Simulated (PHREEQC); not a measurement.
PHREEQC input (ion-association model, wateq4f.dat):

```
SOLUTION 1
  temp 25
  units mmol/kgw
  pH 7 charge
  S(6) 42
  Al 28
  Cl 7.4
  Ni 3.7
  C(4) 1.3
  Na 1.3
END
```

Output (species under 1e-08 mol/kgw left out):

```
Initial solution 1.

-----------------------------Solution composition------------------------------

	Elements           Molality       Moles

	Al                2.800e-02   2.800e-02
	C(4)              1.300e-03   1.300e-03
	Cl                7.400e-03   7.400e-03
	Na                1.300e-03   1.300e-03
	Ni                3.700e-03   3.700e-03
	S(6)              4.200e-02   4.200e-02

----------------------------Description of solution----------------------------

                                       pH  =   4.687      Charge balance
                                       pe  =   4.000
                        Activity of water  =   0.999
                 Ionic strength (mol/kgw)  =   6.877e-02
                       Mass of water (kg)  =   1.000e+00
                 Total alkalinity (eq/kg)  =   1.300e-03
                       Total CO2 (mol/kg)  =   1.300e-03
                       Temperature (°C)  =  25.00
                  Electrical balance (eq)  =   2.879e-12
 Percent error, 100*(Cat-|An|)/(Cat+|An|)  =   0.00
                               Iterations  =  13
                                  Total H  = 1.110138e+02
                                  Total O  = 5.567816e+01

----------------------------Distribution of species----------------------------

                                               Log       Log       Log    mole V
   Species          Molality    Activity  Molality  Activity     Gamma  cm³/mol

   H+              2.444e-05   2.055e-05    -4.612    -4.687    -0.075      0.00
   H2O             5.551e+01   9.991e-01     1.744    -0.000     0.000     18.07
Al            2.800e-02
   AlSO4+          1.933e-02   1.548e-02    -1.714    -1.810    -0.096     (0)
   Al+3            3.922e-03   8.232e-04    -2.406    -3.085    -0.678     (0)
   Al(SO4)2-       3.636e-03   2.913e-03    -2.439    -2.536    -0.096     (0)
   AlOH+2          9.216e-04   3.976e-04    -3.035    -3.401    -0.365     (0)
   Al(OH)2+        1.870e-04   1.515e-04    -3.728    -3.820    -0.091     (0)
   Al(OH)3         1.068e-06   1.085e-06    -5.971    -5.964     0.007     (0)
   Al(OH)4-        1.242e-07   9.948e-08    -6.906    -7.002    -0.096     (0)
   AlHSO4+2        6.794e-08   2.821e-08    -7.168    -7.550    -0.382     (0)
C(4)          1.300e-03
   CO2             1.260e-03   1.281e-03    -2.899    -2.893     0.007     (0)
   HCO3-           3.417e-05   2.769e-05    -4.466    -4.558    -0.091     (0)
   NiHCO3+         4.929e-06   3.957e-06    -5.307    -5.403    -0.095     (0)
   NiCO3           4.774e-07   4.850e-07    -6.321    -6.314     0.007     (0)
   NaHCO3          1.558e-08   1.582e-08    -7.808    -7.801     0.007     (0)
Cl            7.400e-03
   Cl-             7.380e-03   5.839e-03    -2.132    -2.234    -0.102     (0)
   NiCl+           1.891e-05   1.518e-05    -4.723    -4.819    -0.095     (0)
   NiCl2           3.168e-07   3.218e-07    -6.499    -6.492     0.007     (0)
Na            1.300e-03
   Na+             1.263e-03   1.016e-03    -2.899    -2.993    -0.094     (0)
   NaSO4-          3.738e-05   3.029e-05    -4.427    -4.519    -0.091     (0)
   NaHCO3          1.558e-08   1.582e-08    -7.808    -7.801     0.007     (0)
Ni            3.700e-03
   Ni+2            2.493e-03   1.035e-03    -2.603    -2.985    -0.382     (0)
   NiSO4           1.182e-03   1.200e-03    -2.928    -2.921     0.007     (0)
   NiCl+           1.891e-05   1.518e-05    -4.723    -4.819    -0.095     (0)
   NiHCO3+         4.929e-06   3.957e-06    -5.307    -5.403    -0.095     (0)
   Ni(SO4)2-2      9.236e-07   3.835e-07    -6.035    -6.416    -0.382     (0)
   NiCO3           4.774e-07   4.850e-07    -6.321    -6.314     0.007     (0)
   NiCl2           3.168e-07   3.218e-07    -6.499    -6.492     0.007     (0)
S(6)          4.200e-02
   AlSO4+          1.933e-02   1.548e-02    -1.714    -1.810    -0.096     (0)
   SO4-2           1.416e-02   5.948e-03    -1.849    -2.226    -0.377     (0)
   Al(SO4)2-       3.636e-03   2.913e-03    -2.439    -2.536    -0.096     (0)
   NiSO4           1.182e-03   1.200e-03    -2.928    -2.921     0.007     (0)
   NaSO4-          3.738e-05   3.029e-05    -4.427    -4.519    -0.091     (0)
   HSO4-           1.484e-05   1.188e-05    -4.829    -4.925    -0.096     (0)
   Ni(SO4)2-2      9.236e-07   3.835e-07    -6.035    -6.416    -0.382     (0)
   AlHSO4+2        6.794e-08   2.821e-08    -7.168    -7.550    -0.382     (0)

------------------------------Saturation indices-------------------------------

  Phase               SI** log IAP   log K(298 K,   1 atm)

  Al(OH)3(a)        0.18     10.98   10.80  Al(OH)3
  Basaluminite      9.60     32.30   22.70  Al4(OH)10SO4
  Boehmite          2.39     10.98    8.58  AlOOH
  Bunsenite        -6.06      6.39   12.45  NiO
  CO2(g)           -1.42     -2.89   -1.47  CO2
  Diaspore          4.10     10.98    6.88  AlOOH
  Gibbsite          2.87     10.98    8.11  Al(OH)3
  H2(g)           -17.37    -20.52   -3.15  H2
  H2O(g)           -1.51     -0.00    1.51  H2O
  Halite           -6.81     -5.23    1.58  NaCl
  Jurbanite         2.61     -0.62   -3.23  AlOHSO4
  Mirabilite       -7.10     -8.22   -1.11  Na2SO4:10H2O
  Morenosite       -2.85     -5.21   -2.36  NiSO4:7H2O
  Nahcolite        -7.00     -7.55   -0.55  NaHCO3
  Natron          -14.88    -16.19   -1.31  Na2CO3:10H2O
  Ni(OH)2          -4.41      6.39   10.80  Ni(OH)2
  Ni4(OH)6SO4     -18.04     13.96   32.00  Ni4(OH)6SO4
  O2(g)           -48.44    -51.33   -2.89  O2
  Retgersite       -3.17     -5.21   -2.04  NiSO4:6H2O
  Thenardite       -8.03     -8.21   -0.18  Na2SO4
  Thermonatrite   -16.31    -16.19    0.12  Na2CO3:H2O
  Trona           -22.94    -23.74   -0.80  NaHCO3:Na2CO3:2H2O

**For a gas, SI = log10(fugacity). Fugacity = pressure * phi / 1 atm.
  For ideal gases, phi = 1.
```

Precipitation was switched off in this run. Examples of supersaturated solids here: Basaluminite, Al(OH)3(a). Others may be too. Complexes and solids missing from the database can't appear. Rows of some solids may be left out of the saturation table. The pe isn't typed and stays at its default of 4, so the indices of metals, sulfur and redox gases mean little.
